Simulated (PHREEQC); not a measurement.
Part of a PHREEQC output (ion-association model, phreeqc.dat) (species under 1e-09 mol/kgw left out):

```
Initial solution 1.

-----------------------------Solution composition------------------------------

	Elements           Molality       Moles

	C(4)              3.130e-02   3.130e-02  Equilibrium with CO2(g)
	S(6)              2.800e-01   2.800e-01

----------------------------Description of solution----------------------------

                                       pH  =   0.615      Charge balance
                                       pe  =   4.000
    Specific Conductance (µS/cm,  25°C)  = 93478
                        Density (g/cm³)  =   1.01396
                               Volume (L)  =   1.01468
                        Activity of water  =   0.989
                 Ionic strength (mol/kgw)  =   3.445e-01
                       Mass of water (kg)  =   1.000e+00
                 Total alkalinity (eq/kg)  =  -5.600e-01
                       Total CO2 (mol/kg)  =   3.130e-02
                       Temperature (°C)  =  25.00
                  Electrical balance (eq)  =   4.637e-11
 Percent error, 100*(Cat-|An|)/(Cat+|An|)  =   0.00
                               Iterations  =  11
                                  Total H  = 1.115724e+02
                                  Total O  = 5.668881e+01

----------------------------Distribution of species----------------------------

                                               Log       Log       Log    mole V
   Species          Molality    Activity  Molality  Activity     Gamma  cm³/mol

   H+              3.123e-01   2.427e-01    -0.505    -0.615    -0.109      0.00
   H2O             5.551e+01   9.894e-01     1.744    -0.005     0.000     18.07
C(4)          3.130e-02
   CO2             3.126e-02   3.384e-02    -1.505    -1.471     0.034     34.43
   (CO2)2          1.942e-05   2.102e-05    -4.712    -4.677     0.034     68.87
   HCO3-           8.600e-08   6.136e-08    -7.065    -7.212    -0.147     26.00
S(6)          2.800e-01
   HSO4-           2.477e-01   1.812e-01    -0.606    -0.742    -0.136     40.77
   SO4-2           3.226e-02   7.677e-03    -1.491    -2.115    -0.623     16.61

------------------------------Saturation indices-------------------------------

  Phase               SI** log IAP   log K(298 K,   1 atm)

  CO2(g)           -0.00     -1.47   -1.47  CO2	 Pressure   1.0 atm, phi 0.994
  H2(g)            -9.28    -12.38   -3.10  H2
  H2O(g)           -1.51     -0.00    1.50  H2O
  O2(g)           -64.74    -67.63   -2.89  O2

**For a gas, SI = log10(fugacity). Fugacity = pressure * phi / 1 atm.
  For ideal gases, phi = 1.
```

### Question
What share of the S does its main species hold, and what mean charge does dissolved S carry?

### Answer
HSO4- holds 88 % of the S; over all its species the charge per S is -1.12.

No solid was allowed to form. Rows of some solids may be left out of the saturation table. The pe isn't typed and stays at its default of 4, so the indices of metals, sulfur and redox gases mean little.
